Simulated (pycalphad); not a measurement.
**Phase fractions of Si-14.9V-80.66Ti (wt.%)**

CALPHAD calculation (pycalphad, COST 507 light-alloy database (1999)), 1 atm. The data set is of 1999 and partly superseded. The system is extrapolated from its subsystems; higher-order compounds may be missing. Amounts are mole fractions of atoms. Kinetics are ignored, which matters at the lower temperatures.

| T (°C) | liquid | bcc | SI3TI5 | SITI3 | hcp |
|---|---|---|---|---|---|
| 1477 | 1.000 | - | - | - | - |
| 1377 | 0.388 | 0.612 | - | - | - |
| 1277 | - | 0.960 | 0.040 | - | - |
| 1177 | - | 0.943 | 0.057 | - | - |
| 1077 | - | ? | ? | - | - |
| 977 | - | 0.909 | 0.091 | - | - |
| 877 | - | 0.828 | - | 0.172 | - |
| 777 | - | 0.795 | - | 0.205 | - |
| 677 | - | 0.767 | - | 0.233 | - |
| 577 | - | 0.449 | - | 0.263 | 0.288 |
| 477 | - | 0.237 | - | 0.285 | 0.477 |
| 377 | - | ? | - | 0.290 | ? |
| 277 | - | 0.152 | - | 0.290 | 0.557 |

Problem. Some entries are withheld; supply them.

Solution. 
- 1077, bcc: 0.926
- 1077, SI3TI5: 0.074
- 377, bcc: 0.175
- 377, hcp: 0.536

Database names, with the compositions (at.%) that they take in these runs: SI3TI5: Ti 63 Si 36; SITI3: Ti 75 Si 25.
